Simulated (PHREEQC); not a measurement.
Predominance of Cu at 25 °C: total Cu 3e-06 mol/kgw, F 0.00022, in an inert sodium salt; pH is set by adding NaOH or an inert acid, and the ionic strength runs from 0.0017 to 0.14 mol/kgw over the map. No CO2 enters from the air. The second axis is pe, inside the stability field of water, with full redox equilibrium. The run lets Tenorite, CuF2:2H2O, CuMetal, Cuprite precipitate or redissolve, and no other solid.  Each point names the form that holds most of the Cu.

Computed with PHREEQC (ion-association model, wateq4f.dat).

Problem. Which form predominates at each of these points? (1) pH 4, pe 1 (Eh 0.06 V); (2) pH 8, pe 9 (Eh 0.53 V); (3) pH 12, pe -3 (Eh -0.18 V).

Solution. (1) CuMetal (solid); (2) Tenorite (solid); (3) Cuprite (solid).

Phases and species missing from the database can't appear, and slow reactions may keep a real system off this map.
